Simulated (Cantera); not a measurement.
# Counterflow diffusion flame

A counterflow diffusion flame at 0.730 bar, nozzles 20 mm apart: fuel side C2H4 = 1 (molar parts) at 600 K, oxidiser side O2 : N2 = 0.18 : 0.82 (molar parts) at 750 K, fuel mass flux 1.3 times the oxidiser's; mixture-averaged transport, no radiation.

Computed with Cantera and GRI-Mech 3.0 (53 species, 325 reactions). GRI-Mech 3.0 was tuned for natural gas; its chemistry of ethylene as a main component is partial and can be far from experiment. GRI-Mech 3.0 has no aromatics or soot, which form on the fuel side of real flames. The maximum strain rate includes the flame's own expansion and is several times the mean.

```csv
oxidiser flux (kg/m²/s),max strain (1/s),mean strain (1/s),T max (K),peak x OH,peak x H,peak x NO,peak x CO,peak x C2H2
0.18,273,55.3,2173,0.00841,0.00645,0.000398,0.0900,0.0904
0.27,401,82.9,2156,0.00837,0.00691,0.000373,0.0885,0.0897
0.4,580,123,2136,0.00822,0.00731,0.000341,0.0871,0.0886
0.6,847,184,2114,0.00805,0.00774,0.000303,0.0861,0.0873
0.89,1220,273,2088,0.00776,0.00806,0.000260,0.0856,0.0854
1.3,1730,399,2058,0.00738,0.00827,0.000213,0.0857,0.0824
2,2560,614,2018,0.00682,0.00833,0.000158,0.0870,0.0777
2.9,3580,890,1975,0.00619,0.00816,0.000111,0.0898,0.0721
4.4,5170,1350,1912,0.00527,0.00760,6.30e-5,0.0950,0.0635
```
x: mole fraction; the columns are a selection and need not sum to one.
